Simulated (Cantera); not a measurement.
What does this Cantera script print?

```python
import numpy as np
import cantera as ct

gas_names = """
    C CCL CCL2 CCL3 CCL4 CH CHCL CHCL3 CH2 CH2CL2 CH3 CH3CL CH4 C2 C2CL2 C2CL4 C2CL6 C2H C2HCL
    C2H2,acetylene C2H2,vinylidene C2H3,vinyl C2H4 C2H5 C2H6 C3 C3H3,propargyl C3H4,allene C3H4,propyne
    C3H4,cyclo- C3H5,allyl C3H6,propylene C3H6,cyclo- C3H7,n-propyl C3H7,i-propyl C3H8 C4 C4H2
    C4H4,1,3-cyclo- C4H6,butadiene C4H6,2-butyne C4H6,cyclo- C4H8,1-butene C4H8,cis2-buten
    C4H8,tr2-butene C4H8,isobutene C4H8,cyclo- C4H9,n-butyl C4H9,i-butyl C4H9,s-butyl C4H9,t-butyl
    C4H10,isobutane C4H10,n-butane C5 C5H6,1,3cyclo- C5H8,cyclo- C5H10,1-pentene C5H10,cyclo-
    C5H11,pentyl C5H11,t-pentyl C5H12,n-pentane C5H12,i-pentane CH3C(CH3)2CH3 C6H2 C6H5,phenyl C6H6
    C6H10,cyclo- C6H12,1-hexene C6H12,cyclo- C6H13,n-hexyl C7H7,benzyl C7H8 C7H14,1-heptene
    C7H15,n-heptyl C7H16,n-heptane C8H8,styrene C8H10,ethylbenz C8H16,1-octene C8H17,n-octyl
    C8H18,isooctane C8H18,n-octane C9H19,n-nonyl C10H8,naphthale C10H21,n-decyl C12H9,o-bipheny
    C12H10,bipheny CL CL2 H HCL H2 Si SiC SiC2 SiC4H12 SiCL SiCL2 SiCL3 SiCL4 SiH SiHCL3 SiH2 SiH2CL2
    SiH3 SiH3CL SiH4 Si2 Si2C Si3
""".split()
cond_names = """
    C(gr) C6H6(L) C7H8(L) C8H18(L),n-octa Si(cr) Si(L) SiC(b)
""".split()


def load(file, names, dense=False):
    # The tables refer to 1 bar. Condensed volumes are neglected.
    table = {s.name: s for s in ct.Species.list_from_file(file)}
    out = []
    for n in names:
        d = dict(table[n].input_data)
        d["thermo"] = dict(d["thermo"], **{"reference-pressure": 1e5})
        if dense:
            d["equation-of-state"] = {"model": "constant-volume", "density": "1e6 g/cm^3"}
        out.append(ct.Species.from_dict(d))
    return out


gas = ct.Solution(thermo="ideal-gas", species=load("nasa_gas.yaml", gas_names))
cond = {s.name: ct.Solution(thermo="fixed-stoichiometry", species=[s], name=s.name)
        for s in load("nasa_condensed.yaml", cond_names, dense=True)}
atoms = {
    'Si(CH3)4': {'Si': 1, 'C': 4, 'H': 12},
    'HCl': {'H': 1, 'CL': 1},
    'H2': {'H': 2},
}
top_T = {'C(gr)': 4500, 'SiC(b)': 3050}  # K; cautious upper limits of use, not melting points


def equilibrate(T, P, feed):
    n = {}
    for name, mol in feed.items():
        for a, k in atoms[name].items():
            n[a] = n.get(a, 0.0) + k * mol
    gas.TPX = T, P, n
    mass = sum(n.values()) * gas.mean_molecular_weight
    gas.equilibrate("TP")
    valid = [c for c in cond.values() if c.min_temp <= T <= top_T.get(c.name, c.max_temp)]
    mix = ct.Mixture([(gas, mass / gas.mean_molecular_weight)] + [(c, 0.0) for c in valid])
    mix.T, mix.P = T, P
    mix.equilibrate("TP", solver="vcs", rtol=1e-11, max_steps=5000)
    return mix


results = []
feed = {'Si(CH3)4': 1, 'HCl': 0.017, 'H2': 290}  # mol
T = 2223  # K
P = 1000  # Pa
mix = equilibrate(T, P, feed)
results.append((T, P, feed, dict(zip(mix.species_names, mix.species_moles))))
x = sorted(zip(gas.X, gas.species_names), reverse=True)
print(f"T = {T:g} K  P = {P:g} Pa  gas = {mix.phase_moles(0):.4g} mol")
print("   x: " + "  ".join(f"{s} {v:.3e}" for v, s in x if v > 1e-05))
print("   condensed (mol): " + ("  ".join(f"{mix.phase(i).name} {mix.phase_moles(i):.4g}"
      for i in range(1, mix.n_phases) if mix.phase_moles(i) > 1e-12) or "none"))
```

Output:

```
T = 2223 K  P = 1000 Pa  gas = 306.4 mol
   x: H2 9.322e-01  H 6.185e-02  C2H2,acetylene 2.705e-03  Si 2.678e-03  SiC2 2.805e-04  SiH 1.095e-04  Si2C 8.597e-05  HCL 5.277e-05  SiH2 1.801e-05
   condensed (mol): C(gr) 2.133
```

Method: chemical equilibrium by Gibbs-energy minimisation in Cantera with the NASA 1993 tables (ideal gas, pure condensed phases). Gases not in the tables: Si2H6 and higher silanes.
